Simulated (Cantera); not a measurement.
A perfectly stirred reactor is fed with C2H4 : O2 : N2 : CO2 = 1 : 2.31 : 8.68 : 0.91 (molar parts), equivalence ratio 1.3, at 0.790 bar; it is adiabatic with a 450 K inlet, and is followed from long to short residence time, starting on the burning branch (τ in s: 0.24, 0.11, 0.052, 0.024, 0.011, 0.0053, 0.0025, 0.0011, 0.00053, 0.00025, 0.00012, 5.4e-05).

Computed with Cantera and GRI-Mech 3.0 (53 species, 325 reactions). GRI-Mech 3.0 was tuned for natural gas; its chemistry of ethylene as a main component is partial and can be far from experiment.

Q: What does this change do: N2 8.68 to 14 parts?

A: 
```csv
quantity,before,after
"blow-out, bracketed by the residence times tried","burning at 54.0 µs, the shortest tried","burning at 0.250 ms, out at 0.120 ms"
x(C2H4) at τ = 0.240 s,1.07e-6,3.61e-6
x(O2) at τ = 0.240 s,0.000459,0.000137
x(CO2) at τ = 0.240 s,0.127,0.0951
x(H2O2) at τ = 0.240 s,1.19e-8,8.90e-9
x(CH2O) at τ = 0.240 s,2.52e-7,5.11e-7
x(C2H4) at τ = 2.50 ms,3.03e-5,7.68e-5
x(O2) at τ = 2.50 ms,0.00518,0.00258
x(CO2) at τ = 2.50 ms,0.119,0.0922
x(H2O2) at τ = 2.50 ms,7.48e-8,9.41e-8
x(CH2O) at τ = 2.50 ms,3.77e-6,6.33e-6
```
